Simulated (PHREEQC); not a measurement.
Part of a PHREEQC output (ion-association model, phreeqc.dat) (species under 1e-09 mol/kgw left out):

```
Initial solution 1.

-----------------------------Solution composition------------------------------

	Elements           Molality       Moles

	F                 6.710e-03   6.710e-03
	Si                5.600e-06   5.600e-06
	Tma               3.100e-04   3.100e-04

----------------------------Description of solution----------------------------

                                       pH  =   2.786      Charge balance
                                       pe  =   4.000
    Specific Conductance (µS/cm,  25°C)  = 684
                        Density (g/cm³)  =   0.99714
                               Volume (L)  =   1.00302
                        Activity of water  =   1.000
                 Ionic strength (mol/kgw)  =   2.032e-03
                       Mass of water (kg)  =   1.000e+00
                 Total alkalinity (eq/kg)  =  -6.400e-03
                       Temperature (°C)  =  25.00
                  Electrical balance (eq)  =  -9.758e-19
 Percent error, 100*(Cat-|An|)/(Cat+|An|)  =  -0.00
                               Iterations  =  18
                                  Total H  = 1.110188e+02
                                  Total O  = 5.550622e+01

----------------------------Distribution of species----------------------------

                                               Log       Log       Log    mole V
   Species          Molality    Activity  Molality  Activity     Gamma  cm³/mol

   H+              1.717e-03   1.638e-03    -2.765    -2.786    -0.020      0.00
   H2O             5.551e+01   9.999e-01     1.744    -0.000     0.000     18.07
F             6.710e-03
   HF              4.626e-03   4.628e-03    -2.335    -2.335     0.000     12.50
   F-              1.981e-03   1.883e-03    -2.703    -2.725    -0.022     -1.30
   HF2-            3.515e-05   3.344e-05    -4.454    -4.476    -0.022     22.07
   SiF6-2          5.591e-06   4.590e-06    -5.253    -5.338    -0.086     42.62
Si            5.600e-06
   SiF6-2          5.591e-06   4.590e-06    -5.253    -5.338    -0.086     42.62
   H4SiO4          9.421e-09   9.425e-09    -8.026    -8.026     0.000     52.08
Tma           3.100e-04
   Tma+            3.100e-04   2.949e-04    -3.509    -3.530    -0.022     (0)

------------------------------Saturation indices-------------------------------

  Phase               SI** log IAP   log K(298 K,   1 atm)

  Chalcedony       -4.47     -8.03   -3.55  SiO2
  H2(g)           -13.62    -16.72   -3.10  H2
  H2O(g)           -1.50     -0.00    1.50  H2O
  O2(g)           -56.05    -58.94   -2.89  O2
  Quartz           -4.05     -8.03   -3.98  SiO2
  SiO2(a)          -5.31     -8.03   -2.71  SiO2

**For a gas, SI = log10(fugacity). Fugacity = pressure * phi / 1 atm.
  For ideal gases, phi = 1.
```

Problem. What share of the F does its main species hold, and what mean charge does dissolved F carry?

Solution. HF holds 69 % of the F; over all its species the charge per F is -0.30.

No solid was allowed to form. Species that the database lacks are ignored. (CH3)4N+ isn't in the database: it is added as a free cation with an ion size of 4 Å. SiF6-2 is the database's only silicon fluoride. Rows of some solids may be left out of the saturation table. The pe isn't typed and stays at its default of 4, so the indices of metals, sulfur and redox gases mean little. The printed conductance leaves out ions that have no diffusion coefficient in the database.
